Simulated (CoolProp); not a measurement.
The fluid at 387.17 K and 5.21 MPa flows at 0.26 m/s in a round tube of 50 mm bore and 15 µm roughness, fully developed (64/Re and Nu = 3.66 if laminar; Colebrook and Gnielinski if turbulent). The same conditions are run with several fluids, on thermodynamics alone (safety and materials aside).

Values from CoolProp's reference Helmholtz-energy equation of state of each fluid (R134a: Tillner-Roth 1994; oxygen: Schmidt 1985; C2F6 (R116): Lemmon 2006; R1234yf: Lemmon 2022).

Task: Rank R134a, oxygen, C2F6 (R116), R1234yf by Reynolds number, highest first.

Result: R134a (188000), R1234yf (171000), C2F6 (R116) (146000), oxygen (25700)

| fluid | Darcy friction factor | pressure drop (Pa/m) | heat-transfer coefficient (W/(m² K)) | mass flow (kg/h) |
|---|---|---|---|---|
| R134a | 0.0179 | 6.44 | 849 | 981 |
| oxygen | 0.0251 | 0.879 | 45.9 | 95.3 |
| C2F6 (R116) | 0.0184 | 3.48 | 174 | 513 |
| R1234yf | 0.0181 | 7.21 | 595 | 1080 |

Above 300 K oxygen's equation is extrapolated.

Transport values come from each fluid's own correlations; those of R134a, C2F6 (R116), R1234yf are estimates that may be off by 10 % or more.
